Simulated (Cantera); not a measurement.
What does this Cantera script print?

```python
import numpy as np
import cantera as ct

gas = ct.Solution("gri30.yaml")


def delay(T, t_max=10):
    gas.TPX = T, 110000, {'C2H4': 1, 'O2': 6.67, 'N2': 25.1}
    reactor = ct.IdealGasConstPressureReactor(gas, clone=False)
    net = ct.ReactorNet([reactor])
    net.rtol, net.atol = 1e-8, 1e-16
    while net.time < t_max:
        t_old, T_old = net.time, reactor.T
        net.step()
        if reactor.T > T + 400:  # ignition: a rise of 400 K
            return t_old + (T + 400 - T_old) / (reactor.T - T_old) * (net.time - t_old)
    return np.nan


taus = []
for T in [1125, 1175, 1225, 1275, 1325, 1375, 1425]:
    taus.append(delay(T))
    print(f"T0 = {T:6g} K   tau = {taus[-1]:.4e} s")
```

Result:

```
T0 =   1125 K   tau = 2.1077e-03 s
T0 =   1175 K   tau = 5.4662e-04 s
T0 =   1225 K   tau = 2.4470e-04 s
T0 =   1275 K   tau = 1.4707e-04 s
T0 =   1325 K   tau = 1.0077e-04 s
T0 =   1375 K   tau = 7.4255e-05 s
T0 =   1425 K   tau = 5.7322e-05 s
```

Model: GRI-Mech 3.0 (53 species, 325 reactions), integrated in Cantera. GRI-Mech 3.0 was tuned for natural gas; its chemistry of ethylene as a main component is partial and can be far from experiment.
